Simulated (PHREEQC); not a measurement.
Solution (25 °C): 59 mmol/kgw Na2HPO4, 0.078 mmol/kgw FeSO4 and 7.9 mmol/kgw NH4Cl. It is in equilibrium with CO2 at log p = -2 (atm). Otherwise closed; pH follows from the charge balance.

Computed with PHREEQC (ion-association model, wateq4f.dat).

Q: Give the saturation index SI = log(IAP/K) of Mirabilite (Na2SO4:10H2O), Halite (NaCl), Siderite (FeCO3), Natron (Na2CO3:10H2O), Vivianite (Fe3(PO4)2:8H2O), Nahcolite (NaHCO3), before anything precipitates. Which could form?

A: Mirabilite -5.73; Halite -4.89; Siderite -0.01; Natron -5.81; Vivianite +5.05; Nahcolite -2.75. Supersaturated: Vivianite. (pH 7.59.)

H3PO4, which wateq4f.dat lacks, is added to it with the constant of phreeqc.dat.
